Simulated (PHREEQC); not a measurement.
PHREEQC input (ion-association model, wateq4f.dat):

```
SOLUTION 1
  temp 50
  units mol/kgw
  pH 7 charge
  F 0.120886
  Si 8.1e-05
  N(-3) 0.000162
  B 0.0026
  S(6) 0.27
END
```

Output (species under 1e-12 mol/kgw left out):

```
Initial solution 1.

-----------------------------Solution composition------------------------------

	Elements           Molality       Moles

	B                 2.600e-03   2.600e-03
	F                 1.209e-01   1.209e-01
	N(-3)             1.620e-04   1.620e-04
	S(6)              2.700e-01   2.700e-01
	Si                8.100e-05   8.100e-05

----------------------------Description of solution----------------------------

                                       pH  =   0.647      Charge balance
                                       pe  =   4.000
                        Activity of water  =   0.989
                 Ionic strength (mol/kgw)  =   3.104e-01
                       Mass of water (kg)  =   1.000e+00
                 Total alkalinity (eq/kg)  =  -6.607e-01
                       Temperature (°C)  =  50.00
                  Electrical balance (eq)  =  -2.669e-16
 Percent error, 100*(Cat-|An|)/(Cat+|An|)  =  -0.00
                               Iterations  =  17
                                  Total H  = 1.116657e+02
                                  Total O  = 5.658624e+01

----------------------------Distribution of species----------------------------

                                               Log       Log       Log    mole V
   Species          Molality    Activity  Molality  Activity     Gamma  cm³/mol

   H+              2.916e-01   2.255e-01    -0.535    -0.647    -0.112      0.00
   H2O             5.551e+01   9.887e-01     1.744    -0.005     0.000     18.23
B             2.600e-03
   BF4-            2.583e-03   1.616e-03    -2.588    -2.791    -0.204     (0)
   BF3OH-          1.583e-05   9.907e-06    -4.801    -5.004    -0.204     (0)
   H3BO3           7.892e-07   8.477e-07    -6.103    -6.072     0.031     (0)
   BF2(OH)2-       5.333e-07   3.338e-07    -6.273    -6.477    -0.204     (0)
   BF(OH)3-        1.243e-10   7.777e-11    -9.906   -10.109    -0.204     (0)
F             1.209e-01
   HF              9.133e-02   9.810e-02    -1.039    -1.008     0.031     (0)
   H2F2            9.091e-03   9.765e-03    -2.041    -2.010     0.031     (0)
   BF4-            2.583e-03   1.616e-03    -2.588    -2.791    -0.204     (0)
   F-              2.744e-04   1.810e-04    -3.562    -3.742    -0.181     (0)
   HF2-            1.167e-04   7.701e-05    -3.933    -4.113    -0.181     (0)
   SiF6-2          8.100e-05   1.950e-05    -4.092    -4.710    -0.618     (0)
   BF3OH-          1.583e-05   9.907e-06    -4.801    -5.004    -0.204     (0)
   BF2(OH)2-       5.333e-07   3.338e-07    -6.273    -6.477    -0.204     (0)
   BF(OH)3-        1.243e-10   7.777e-11    -9.906   -10.109    -0.204     (0)
N(-3)         1.620e-04
   NH4+            1.532e-04   1.106e-04    -3.815    -3.956    -0.141     (0)
   NH4SO4-         8.849e-06   6.199e-06    -5.053    -5.208    -0.155     (0)
   NH3             1.417e-12   1.417e-12   -11.849   -11.849     0.000     (0)
S(6)          2.700e-01
   HSO4-           2.514e-01   1.730e-01    -0.600    -0.762    -0.162     (0)
   SO4-2           1.860e-02   4.352e-03    -1.731    -2.361    -0.631     (0)
   NH4SO4-         8.849e-06   6.199e-06    -5.053    -5.208    -0.155     (0)
Si            8.100e-05
   SiF6-2          8.100e-05   1.950e-05    -4.092    -4.710    -0.618     (0)
   H4SiO4          1.054e-09   1.132e-09    -8.977    -8.946     0.031     (0)

------------------------------Saturation indices-------------------------------

  Phase               SI** log IAP   log K(323 K,   1 atm)

  Chalcedony       -5.65     -8.94   -3.28  SiO2
  Cristobalite     -5.66     -8.94   -3.28  SiO2
  H2(g)            -9.29    -12.54   -3.25  H2
  H2O(g)           -0.92     -0.00    0.91  H2O
  NH3(g)          -13.16    -11.85    1.31  NH3
  O2(g)           -56.83    -59.86   -3.03  O2
  Quartz           -5.30     -8.94   -3.64  SiO2
  Silicagel        -6.17     -8.94   -2.77  SiO2
  SiO2(a)          -6.41     -8.94   -2.52  SiO2

**For a gas, SI = log10(fugacity). Fugacity = pressure * phi / 1 atm.
  For ideal gases, phi = 1.
```

This is a speciation only: nothing precipitates in the calculation. Complexes and solids missing from the database can't appear. wateq4f.dat counts part of the HF as a dimer, H2F2, which phreeqc.dat doesn't know; its constant is uncertain. Away from 25 °C the constants follow the database's enthalpies or fits; those with neither stay at their 25 °C values. SiF6-2 is the database's only silicon fluoride. Real BF4- forms and hydrolyses slowly; the run takes it at equilibrium. Rows of some solids may be left out of the saturation table. The pe isn't typed and stays at its default of 4, so the indices of metals, sulfur and redox gases mean little. Solids whose constants lack an enthalpy keep their 25 °C log K in the table.
